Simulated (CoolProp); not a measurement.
Properties of CF3OCH3 (HFE-143m) along the isotherm 146.85 °C.

Values from CoolProp's reference Helmholtz-energy equation of state, Akasaka 2012.

```
p (kPa)          phase  isothermal compressibility (1/MPa)  expansivity (1/kK)
-------  -------------  ----------------------------------  ------------------
554                gas                               1.880               2.748
1110               gas                              0.9825               3.193
1660               gas                              0.6917               3.732
2220               gas                              0.5492               4.422
2770               gas                              0.4710               5.294
3320               gas                              0.4251               6.446
3880     supercritical                              0.3990               8.040
4430     supercritical                              0.3870               10.21
4980     supercritical                              0.3814               13.10
5540     supercritical                              0.3674               16.45
6090     supercritical                              0.3266               18.70
6650     supercritical                              0.2606               18.68
7200     supercritical                              0.1957               16.92
```
